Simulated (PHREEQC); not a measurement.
Make-up at 85 °C: 79 mmol/kgw NH4HF2, 17 mmol/kgw H2SiF6 and 180 mmol/kgw H2SO4. Closed to the air; pH follows from the charge balance.

Model: ion-association model, wateq4f.dat, run in PHREEQC.

### Question
Give the saturation index SI = log(IAP/K) of Quartz (SiO2), Chalcedony (SiO2), SiO2(a) (SiO2), before anything precipitates. Which could form?

### Answer
Quartz -2.21; Chalcedony -2.49; SiO2(a) -3.16. All of them are undersaturated. (pH 0.95.)

At this temperature some constants are extrapolated from 25 °C, and those without enthalpy data are left unchanged. SiF6-2 is the database's only silicon fluoride.
